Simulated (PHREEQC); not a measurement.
PHREEQC input (ion-association model, phreeqc.dat):

```
SOLUTION 1
  temp 25
  units mol/kgw
  pH 7 charge
  B 0.0023
END
```

Output:

```
Initial solution 1.

-----------------------------Solution composition------------------------------

	Elements           Molality       Moles

	B                 2.300e-03   2.300e-03

----------------------------Description of solution----------------------------

                                       pH  =   5.938      Charge balance
                                       pe  =   4.000
    Specific Conductance (µS/cm,  25°C)  = 0
                        Density (g/cm³)  =   0.99710
                               Volume (L)  =   1.00306
                        Activity of water  =   1.000
                 Ionic strength (mol/kgw)  =   1.156e-06
                       Mass of water (kg)  =   1.000e+00
                 Total alkalinity (eq/kg)  =   6.948e-23
                       Temperature (°C)  =  25.00
                  Electrical balance (eq)  =  -6.948e-23
 Percent error, 100*(Cat-|An|)/(Cat+|An|)  =  -0.00
                               Iterations  =   6
                                  Total H  = 1.110193e+02
                                  Total O  = 5.551312e+01

----------------------------Distribution of species----------------------------

                                               Log       Log       Log    mole V
   Species          Molality    Activity  Molality  Activity     Gamma  cm³/mol

   H+              1.156e-06   1.155e-06    -5.937    -5.938    -0.001      0.00
   OH-             8.777e-09   8.766e-09    -8.057    -8.057    -0.001     -4.14
   H2O             5.551e+01   1.000e+00     1.744    -0.000     0.000     18.07
B             2.300e-03
   H3BO3           2.299e-03   2.299e-03    -2.638    -2.638     0.000     39.23
   H2BO3-          1.147e-06   1.146e-06    -5.940    -5.941    -0.001     (0)
H(0)          1.887e-23
   H2              9.437e-24   9.437e-24   -23.025   -23.025     0.000     28.61
O(0)          0.000e+00
   O2              0.000e+00   0.000e+00   -46.330   -46.330     0.000     30.40

------------------------------Saturation indices-------------------------------

  Phase               SI** log IAP   log K(298 K,   1 atm)

  H2(g)           -19.92    -23.03   -3.10  H2
  H2O(g)           -1.50     -0.00    1.50  H2O
  O2(g)           -43.44    -46.33   -2.89  O2

**For a gas, SI = log10(fugacity). Fugacity = pressure * phi / 1 atm.
  For ideal gases, phi = 1.
```

No solid was allowed to form. Rows of some solids may be left out of the saturation table. The pe isn't typed and stays at its default of 4, so the indices of metals, sulfur and redox gases mean little. The printed conductance leaves out ions that have no diffusion coefficient in the database.
